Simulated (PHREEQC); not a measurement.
A solution holds 0.15 mol FeCl3, 0.0015 mol CuCl2 and 0.00034 mol HCl per kg of water, at 44 °C. Closed to the air; pH follows from the charge balance.

Computed with PHREEQC (ion-association model, wateq4f.dat).

Q: Give the saturation index SI = log(IAP/K) of Goethite (FeOOH), Hematite (Fe2O3), before anything precipitates. Which could form?

A: Goethite +4.12; Hematite +10.33. Supersaturated: Goethite, Hematite. (pH 1.76.)

Away from 25 °C the constants follow the database's enthalpies or fits; those with neither stay at their 25 °C values.

A positive SI says that a solid can form, not how fast.
